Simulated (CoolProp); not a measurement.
Vapour-liquid equilibrium of R125 (1) + CF3OCH3 (HFE-143m) (2) at 8.19 bar; x and y are mole fractions of (1).

Values from CoolProp's multi-fluid Helmholtz-energy mixture model, Lemmon 2005 and Akasaka 2012; pair parameters Bell 2016.

Q: Give the bubble temperature and the first vapour's composition at x = 0.2, 0.35, 0.65. Is there an azeotrope?

A: x = 0.2: 303.2 K, y = 0.323; x = 0.35: 297.8 K, y = 0.516; x = 0.65: 288.5 K, y = 0.795. No azeotrope shows between x = 0.05 and 0.95.

Pair parameters are fitted to limited data, so mixtures are less certain than the pure fluids.
